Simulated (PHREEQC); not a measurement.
# Buffer: an equilibrium model

Dissolve 0.057 mol/kgw NaH2PO4, 0.024 mol/kgw Na2HPO4 and 0.0039 mol/kgw NaCl at 40 °C. Closed to the air; pH follows from the charge balance.

Computed with PHREEQC (ion-association model, wateq4f.dat).

Each row changes one thing in this solution. Precipitation was switched off in this run.

| case | pH | ionic strength (mol/kgw) | H2PO4- (mol/kgw) | HPO4-2 (mol/kgw) | NaHPO4- (mol/kgw) | H3PO4 (mol/kgw) | SI of Halite (NaCl) |
|---|---|---|---|---|---|---|---|
| as made | 6.41 | 0.130 | 0.0570 | 0.0224 | 0.00157 | 2.89e-6 | -5.24 |
| 0.0022 mol/kgw HNO3 added | 6.35 | 0.128 | 0.0592 | 0.0204 | 0.00143 | (withheld) | -5.24 |
| 0.00076 mol/kgw HBr added | 6.39 | 0.129 | 0.0578 | 0.0217 | 0.00152 | 3.06e-6 | -5.24 |
| NaH2PO4 from 0.057 to 0.57 mol/kgw | (withheld) | 0.637 | 0.569 | (withheld) | 0.00469 | 0.000396 | (withheld) |
| 0.00095 mol/kgw TMAH added | 6.43 | 0.132 | 0.0560 | 0.0233 | 0.00162 | 2.69e-6 | -5.24 |
| NaCl from 0.0039 to 0.00585 mol/kgw | 6.41 | 0.132 | 0.0570 | 0.0224 | 0.00159 | 2.90e-6 | -5.06 |

Problem. Complete the blanks.

Solution. 
- 0.0022 mol/kgw HNO3 added, H3PO4 (mol/kgw): 3.42e-6
- NaH2PO4 from 0.057 to 0.57 mol/kgw, pH: 5.16
- NaH2PO4 from 0.057 to 0.57 mol/kgw, HPO4-2 (mol/kgw): 0.0197
- NaH2PO4 from 0.057 to 0.57 mol/kgw, SI of Halite (NaCl): -4.60

H3PO4, which wateq4f.dat lacks, is added to it with the constant of phreeqc.dat. At this temperature some constants are extrapolated from 25 °C, and those without enthalpy data are left unchanged.
